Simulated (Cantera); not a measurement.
Standard-state values (1 bar) from the NASA 1993 polynomials, evaluated with Cantera. Values are per mole of reaction as written; species without (g) are pure solids or liquids, kept so even where they would boil at 1 bar.

Li + NH₄Cl → NH₃(g) + LiCl + H(g), with ΔH° = 78.3 kJ and ΔS° = 242.7 J/K at 300 K.

**Question.** How far is the shortcut ΔG° ≈ ΔH°(300 K) − T·ΔS°(300 K) from the full temperature-dependent value at 548, 573, 598, 623, 648, 673, 698, 723, 748, 773 K?

**Answer.** 
| T (K) | shortcut (kJ) | full (kJ) | difference (kJ) | difference in log10 K | condensed phases |
|---|---|---|---|---|---|
| 548 | -54.6 | -52.1 | -2.6 | 0.24 | Li(l), NH₄Cl(s), LiCl(s) |
| 573 | -60.7 | -57.6 | -3.1 | 0.29 | Li(l), NH₄Cl(s), LiCl(s) |
| 598 | -66.8 | -63.0 | -3.7 | 0.33 | Li(l), NH₄Cl(s), LiCl(s) |
| 623 | -72.8 | -68.5 | -4.3 | 0.36 | Li(l), NH₄Cl(s), LiCl(s) |
| 648 | -78.9 | -74.0 | -4.9 | 0.40 | Li(l), NH₄Cl(s), LiCl(s) |
| 673 | -85.0 | -79.4 | -5.6 | 0.43 | Li(l), NH₄Cl(s), LiCl(s) |
| 698 | -91.0 | -84.8 | -6.2 | 0.46 | Li(l), NH₄Cl(s), LiCl(s) |
| 723 | -97.1 | -90.2 | -6.9 | 0.50 | Li(l), NH₄Cl(s), LiCl(s) |
| 748 | -103.2 | -95.6 | -7.5 | 0.52 | Li(l), NH₄Cl(s), LiCl(s) |
| 773 | -109.2 | -101.0 | -8.2 | 0.55 | Li(l), NH₄Cl(s), LiCl(s) |
The shortcut ignores heat capacities and the phase changes listed.
